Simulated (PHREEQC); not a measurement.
## Alkaline etch or developer: an equilibrium model

Solution (25 °C): 0.03 mol NH3, 8.1e-07 mol H4SiO4 and 0.00012 mol Na2CO3 per kg of water. Closed to the air; pH follows from the charge balance.

Model: ion-association model, phreeqc.dat, run in PHREEQC.

Problem. Give the saturation index SI = log(IAP/K) of Chalcedony (SiO2), SiO2(a) (SiO2), before anything precipitates. Which could form?

Solution. Chalcedony -3.62; SiO2(a) -4.46. All of them are undersaturated. (pH 10.86.)
